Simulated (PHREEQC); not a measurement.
# Hard or scaling water: speciation

A solution holds 0.0069 mol SrCl2, 0.0048 mol Na2SO4 and 0.027 mol MgSO4 per kg of water, at 87 °C. Closed to the air; pH follows from the charge balance.

Computed with PHREEQC (ion-association model, phreeqc.dat).

### Question
Give the saturation index SI = log(IAP/K) of Halite (NaCl), Celestite (SrSO4), before anything precipitates. Which could form?

### Answer
Halite -5.72; Celestite +1.94. Supersaturated: Celestite.

Constants without temperature data keep their 25 °C values here.

A positive SI says that a solid can form, not how fast.
